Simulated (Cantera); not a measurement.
# Carbothermic reduction: SiO₂ + CH₄ + H₂

Charge: 1 mol SiO₂, 1.8 mol CH₄, a varied amount of H₂, at 158 Torr.

Cantera equilibrium calculation (NASA polynomials, part measured and part estimated; ideal gas, pure solids and liquids). Candidate condensed phases: C, C₆H₆, C₇H₈, C₈H₁₈, H₂O, Si, SiC, SiO₂; 123 gas species. Mutual solubility and eutectic melting of coexisting phases are not modelled. The tables hold silica as quartz up to 1696 K and as liquid above; real silica turns to tridymite and cristobalite and melts near 1996 K. Rates play no part.

Stable condensed phases:

```
T in K \ n(H₂) in mol
         0.33 0.76  1.2  1.6  2.1  2.5  2.9  3.4  3.8  4.2  4.7  5.1  5.5
   1848     A    A    A    A    A    A    A    A    A    A    A    A    A
   1798     B    B    A    A    A    A    A    A    A    A    A    A    A
   1748     B    B    B    B    B    B    B    B    B    B    B    B    B
   1698     B    B    B    B    B    B    B    B    B    B    B    B    B
   1648     B    B    B    B    B    B    B    B    B    B    B    B    B
   1598     B    B    B    B    B    B    B    B    B    B    B    B    B
   1548     C    B    B    B    B    B    B    B    B    B    B    B    B
   1498     C    C    C    C    C    C    C    C    C    C    C    C    C
   1448     C    C    C    C    C    C    C    C    C    C    C    C    C
   1398     C    C    C    C    C    C    C    C    C    C    C    C    C
   1348     C    C    C    C    C    C    C    C    C    C    C    C    C
   1298     C    C    C    C    C    C    C    C    C    C    C    C    C
   1248     C    C    C    C    C    C    C    C    C    C    C    C    C
   1198     C    C    C    C    C    C    C    C    C    C    C    C    C
```

A: SiC; B: SiC + SiO₂; C: C + SiC + SiO₂.
